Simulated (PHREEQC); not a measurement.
Dissolve 0.0096 mol (NH4)2SiF6 per kg of water at 20 °C. It is in equilibrium with CO2 at log p = -3.5 (atm). Otherwise closed; pH follows from the charge balance.

Equilibrium calculation in PHREEQC: ion-association model, phreeqc.dat.

### Question
Give the saturation index SI = log(IAP/K) of Quartz (SiO2), Chalcedony (SiO2), SiO2(a) (SiO2), before anything precipitates. Which could form?

### Answer
Quartz +0.81; Chalcedony +0.37; SiO2(a) -0.49. Supersaturated: Quartz, Chalcedony. (pH 3.17.)

SiF6-2 is the database's only silicon fluoride.
